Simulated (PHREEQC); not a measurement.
Consider water at 25 °C with 0.29 mol/kgw Na3PO4 and 0.27 mol/kgw KCl. Closed to the air; pH follows from the charge balance.

Model: ion-association model, phreeqc.dat, run in PHREEQC.

### Question
Give the saturation index SI = log(IAP/K) of Halite (NaCl), Sylvite (KCl), before anything precipitates. Which could form?

### Answer
Halite -2.52; Sylvite -2.52. All of them are undersaturated. (pH 12.12.)

Ionic strength above about 0.7 mol/kgw puts this run outside the model's range.
